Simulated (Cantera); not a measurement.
What does this Cantera script print?

```python
import numpy as np
import cantera as ct

gas = ct.Solution("gri30.yaml")
gas.TPX = 1500, 1000000, {'C2H4': 0.012, 'O2': 0.0076, 'N2': 1}
reactor = ct.IdealGasConstPressureReactor(gas, energy="off", clone=False)
net = ct.ReactorNet([reactor])
net.rtol, net.atol = 1e-08, 1e-18
show = ['C2H4', 'O2', 'HCN', 'H2O', 'CO', 'N2O', 'CH2O']
times = np.geomspace(0.0007, 200, 15)

steps = ct.SolutionArray(gas, extra=["t"])
rows = []
print(f"{'t/s':>10s}{'T/K':>9s}{'P/Pa':>11s}" + "".join(f"{s:>11s}" for s in show))
for t in times:
    while net.time < t:
        t_next = net.step()
        steps.append(gas.state, t=t_next)
    rows.append([np.interp(t, steps.t, y) for y in (steps.T, steps.P, *steps(*show).X.T)])
    print(f"{t:10.3e}{rows[-1][0]:9.1f}{rows[-1][1]:11.4g}" + "".join(f"{x:11.3e}" for x in rows[-1][2:]))
rate = np.gradient(steps.T, steps.t)
print("integrator steps:", len(steps.t))
if steps.T.max() > steps.T[0] + 200:
    print(f"time of steepest temperature rise: {steps.t[rate.argmax()]:.4e} s")
gas.TPX = 1500, 1000000, {'C2H4': 0.012, 'O2': 0.0076, 'N2': 1}
gas.equilibrate("TP")
print(f"equilibrium (TP): T = {gas.T:.1f} K  " + "  ".join(f"{s} {gas[s].X[0]:.3e}" for s in show))
```

Result:

```
       t/s      T/K       P/Pa       C2H4         O2        HCN        H2O         CO        N2O       CH2O
 7.000e-04   1500.0      1e+06  1.525e-03  7.105e-04  9.443e-07  3.796e-03  8.475e-03  2.151e-08  1.171e-05
 1.717e-03   1500.0      1e+06  7.935e-04  3.742e-04  9.773e-07  4.020e-03  8.939e-03  1.618e-08  4.445e-06
 4.212e-03   1500.0      1e+06  3.817e-04  1.839e-04  9.920e-07  4.143e-03  9.167e-03  8.569e-09  1.664e-06
 1.033e-02   1500.0      1e+06  2.108e-04  7.853e-05  9.979e-07  4.201e-03  9.269e-03  2.329e-09  6.008e-07
 2.535e-02   1500.0      1e+06  1.643e-04  2.427e-05  1.000e-06  4.212e-03  9.304e-03  2.483e-10  1.809e-07
 6.218e-02   1500.0      1e+06  1.587e-04  3.089e-06  1.002e-06  4.174e-03  9.293e-03  1.939e-11  3.750e-08
 1.525e-01   1500.0      1e+06  1.612e-04  3.053e-08  1.003e-06  4.067e-03  9.237e-03  2.632e-13  1.693e-08
 3.742e-01   1500.0      1e+06  1.669e-04  3.417e-13  1.002e-06  3.859e-03  9.146e-03  4.020e-14  1.520e-08
 9.179e-01   1500.0      1e+06  1.756e-04  8.509e-15  9.993e-07  3.559e-03  9.113e-03  3.398e-14  1.284e-08
 2.252e+00   1500.0      1e+06  1.838e-04  7.029e-15  9.919e-07  3.243e-03  9.388e-03  3.045e-14  1.005e-08
 5.523e+00   1500.0      1e+06  1.880e-04  4.738e-15  9.759e-07  2.777e-03  1.013e-02  2.558e-14  7.079e-09
 1.355e+01   1500.0      1e+06  1.875e-04  2.184e-15  9.495e-07  1.989e-03  1.140e-02  1.801e-14  4.151e-09
 3.324e+01   1500.0      1e+06  1.812e-04  5.143e-16  9.304e-07  1.017e-03  1.297e-02  9.158e-15  2.142e-09
 8.153e+01   1500.0      1e+06  1.725e-04  3.273e-17  9.886e-07  2.645e-04  1.421e-02  2.400e-15  1.298e-09
 2.000e+02   1500.0      1e+06  1.689e-04  8.819e-20  1.268e-06  1.383e-05  1.462e-02  1.264e-16  1.107e-09
integrator steps: 2524
equilibrium (TP): T = 1500.0 K  C2H4 1.281e-05  O2 1.493e-23  HCN 7.619e-03  H2O 1.178e-07  CO 1.463e-02  N2O 2.447e-18  CH2O 1.181e-09
```

Model: GRI-Mech 3.0 (53 species, 325 reactions), integrated in Cantera. GRI-Mech 3.0 was tuned for natural gas; its chemistry of ethylene as a main component is partial and can be far from experiment. GRI-Mech 3.0 stops at C3 and has no aromatics, soot or wall deposition, so with more carbon than oxygen in the feed, carbon stays in small species such as C2H2 where larger ones or solid carbon would form.
